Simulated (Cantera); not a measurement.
Input (Python, Cantera) and output of one run.

```python
import numpy as np
import cantera as ct

gas_names = """
    C CF CF2 CF3 CF4 CH CHF3 CH2 CH2F2 CH3 CH3F CH4 C2 C2F2 C2F4 C2H C2HF C2H2,acetylene C2H2,vinylidene
    C2H3,vinyl C2H4 C2H5 C2H6 C3 C3H3,propargyl C3H4,allene C3H4,propyne C3H4,cyclo- C3H5,allyl
    C3H6,propylene C3H6,cyclo- C3H7,n-propyl C3H7,i-propyl C3H8 C4 C4H2 C4H4,1,3-cyclo- C4H6,butadiene
    C4H6,2-butyne C4H6,cyclo- C4H8,1-butene C4H8,cis2-buten C4H8,tr2-butene C4H8,isobutene C4H8,cyclo-
    C4H9,n-butyl C4H9,i-butyl C4H9,s-butyl C4H9,t-butyl C4H10,isobutane C4H10,n-butane C5 C5H6,1,3cyclo-
    C5H8,cyclo- C5H10,1-pentene C5H10,cyclo- C5H11,pentyl C5H11,t-pentyl C5H12,n-pentane C5H12,i-pentane
    CH3C(CH3)2CH3 C6H2 C6H5,phenyl C6H6 C6H10,cyclo- C6H12,1-hexene C6H12,cyclo- C6H13,n-hexyl
    C7H7,benzyl C7H8 C7H14,1-heptene C7H15,n-heptyl C7H16,n-heptane C8H8,styrene C8H10,ethylbenz
    C8H16,1-octene C8H17,n-octyl C8H18,isooctane C8H18,n-octane C9H19,n-nonyl C10H8,naphthale
    C10H21,n-decyl C12H9,o-bipheny C12H10,bipheny F F2 H HF H2 H2F2 H3F3 H4F4 H5F5 H6F6 H7F7 Si SiC SiC2
    SiC4H12 SiF SiF2 SiF3 SiF4 SiH SiHF3 SiH2 SiH2F2 SiH3 SiH3F SiH4 Si2 Si2C Si3
""".split()
cond_names = """
    C(gr) C6H6(L) C7H8(L) C8H18(L),n-octa Si(cr) Si(L) SiC(b)
""".split()


def load(file, names, dense=False):
    # The tables refer to 1 bar. Condensed volumes are neglected.
    table = {s.name: s for s in ct.Species.list_from_file(file)}
    out = []
    for n in names:
        d = dict(table[n].input_data)
        d["thermo"] = dict(d["thermo"], **{"reference-pressure": 1e5})
        if dense:
            d["equation-of-state"] = {"model": "constant-volume", "density": "1e6 g/cm^3"}
        out.append(ct.Species.from_dict(d))
    return out


gas = ct.Solution(thermo="ideal-gas", species=load("nasa_gas.yaml", gas_names))
cond = {s.name: ct.Solution(thermo="fixed-stoichiometry", species=[s], name=s.name)
        for s in load("nasa_condensed.yaml", cond_names, dense=True)}
atoms = {
    'SiF4': {'Si': 1, 'F': 4},
    'C2H4': {'C': 2, 'H': 4},
    'H2': {'H': 2},
}
top_T = {'C(gr)': 4500, 'SiC(b)': 3050}  # K; cautious upper limits of use, not melting points


def equilibrate(T, P, feed):
    n = {}
    for name, mol in feed.items():
        for a, k in atoms[name].items():
            n[a] = n.get(a, 0.0) + k * mol
    gas.TPX = T, P, n
    mass = sum(n.values()) * gas.mean_molecular_weight
    gas.equilibrate("TP")
    valid = [c for c in cond.values() if c.min_temp <= T <= top_T.get(c.name, c.max_temp)]
    mix = ct.Mixture([(gas, mass / gas.mean_molecular_weight)] + [(c, 0.0) for c in valid])
    mix.T, mix.P = T, P
    mix.equilibrate("TP", solver="vcs", rtol=1e-11, max_steps=5000)
    return mix


results = []
T = 1075  # K
P = 2500  # Pa
for m in [0.0067, 0.012, 0.02, 0.034, 0.058, 0.099, 0.17]:
    feed = {'SiF4': 1, 'C2H4': m, 'H2': 21}  # mol
    mix = equilibrate(T, P, feed)
    results.append((T, P, feed, dict(zip(mix.species_names, mix.species_moles))))
    x = sorted(zip(gas.X, gas.species_names), reverse=True)
    print(f"T = {T:g} K  P = {P:g} Pa  n(C2H4) = {m:g} mol  gas = {mix.phase_moles(0):.4g} mol")
    print("   x: " + "  ".join(f"{s} {v:.3e}" for v, s in x if v > 1e-06))
    print("   condensed (mol): " + ("  ".join(f"{mix.phase(i).name} {mix.phase_moles(i):.4g}"
          for i in range(1, mix.n_phases) if mix.phase_moles(i) > 1e-12) or "none"))
```

It prints:

```
T = 1075 K  P = 2500 Pa  n(C2H4) = 0.0067 mol  gas = 22 mol
   x: H2 9.534e-01  SiF4 4.489e-02  CH4 6.091e-04  HF 5.693e-04  SiHF3 5.084e-04  SiF3 5.472e-05  SiH2F2 2.955e-06
   condensed (mol): none
T = 1075 K  P = 2500 Pa  n(C2H4) = 0.012 mol  gas = 22 mol
   x: H2 9.530e-01  SiF4 4.488e-02  CH4 1.024e-03  HF 5.692e-04  SiHF3 5.083e-04  SiF3 5.472e-05  SiH2F2 2.954e-06
   condensed (mol): C(gr) 0.001472
T = 1075 K  P = 2500 Pa  n(C2H4) = 0.02 mol  gas = 22.02 mol
   x: H2 9.530e-01  SiF4 4.485e-02  CH4 1.024e-03  HF 5.690e-04  SiHF3 5.081e-04  SiF3 5.470e-05  SiH2F2 2.954e-06
   condensed (mol): C(gr) 0.01745
T = 1075 K  P = 2500 Pa  n(C2H4) = 0.034 mol  gas = 22.05 mol
   x: H2 9.530e-01  SiF4 4.479e-02  CH4 1.024e-03  HF 5.686e-04  SiHF3 5.078e-04  SiF3 5.466e-05  SiH2F2 2.954e-06
   condensed (mol): C(gr) 0.04542
T = 1075 K  P = 2500 Pa  n(C2H4) = 0.058 mol  gas = 22.09 mol
   x: H2 9.531e-01  SiF4 4.470e-02  CH4 1.024e-03  HF 5.680e-04  SiHF3 5.073e-04  SiF3 5.460e-05  SiH2F2 2.955e-06
   condensed (mol): C(gr) 0.09337
T = 1075 K  P = 2500 Pa  n(C2H4) = 0.099 mol  gas = 22.18 mol
   x: H2 9.533e-01  SiF4 4.453e-02  CH4 1.025e-03  HF 5.670e-04  SiHF3 5.064e-04  SiF3 5.450e-05  SiH2F2 2.955e-06
   condensed (mol): C(gr) 0.1753
T = 1075 K  P = 2500 Pa  n(C2H4) = 0.17 mol  gas = 22.32 mol
   x: H2 9.536e-01  SiF4 4.425e-02  CH4 1.025e-03  HF 5.653e-04  SiHF3 5.048e-04  SiF3 5.432e-05  SiH2F2 2.956e-06
   condensed (mol): C(gr) 0.3171
```

These are equilibrium values from Cantera (NASA tables, ideal gas, pure condensed phases), not measurements of a reactor. The tables' values for SiF3 are old estimates; treat these amounts as uncertain.
